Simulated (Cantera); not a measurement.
Charge: 1 mol C2F6, held at 2748 K and 12000 Pa.

These are equilibrium values from Cantera (NASA tables, ideal gas, pure condensed phases), not measurements of a reactor. Candidate condensed phases: C; 13 gas species. The feed counts by its element totals alone. The tables' values for C2F4 are old estimates; treat these amounts as uncertain. Gases not in the tables: C2F6 and larger saturated fluorocarbons. Rates play no part.

Base state: F 0.468, CF2 0.458, CF4 0.0362, CF 0.0227, CF3 0.0147, C2F2 8.78e-5, C3 5.69e-5, C 2.29e-5 (mole fractions); condensed: gas only.

Q: What changes in the equilibrium state with this change: temperature from 2748 K to 1425 K?

A: 
| species | before | after |
|---|---|---|
| CF4 | 0.0362 | 1.000 |
| CF2 | 0.458 | 3.79e-5 |
| CF3 | 0.0147 | 2.05e-5 |
| F | 0.468 | 2.54e-6 |
| CF | 0.0227 | <1e-9 |
| C2F2 | 8.78e-5 | <1e-9 |
| C3 | 5.69e-5 | <1e-9 |
| C | 2.29e-5 | <1e-9 |
| C(graphite), mol | 0 | 0.500 |
